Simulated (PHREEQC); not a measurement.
Dissolve 0.006 mol/kgw K2SiO3 and 0.0066 mol/kgw MgSO4 at 30 °C. Closed to the air; pH follows from the charge balance.

Computed with PHREEQC (Pitzer model, pitzer.dat).

This is a speciation only: nothing precipitates in the calculation.

Q: Estimate the pH, osmotic coefficient.

A: pH 11.39; osmotic coefficient 0.878.

Q: In which forms is Mg present?

A: Mg+2 77 %, MgOH+ 23 % of the Mg.

The solution is supersaturated, for example in Brucite, so a real one may precipitate; this is no full list. Complexes and solids missing from the database can't appear.
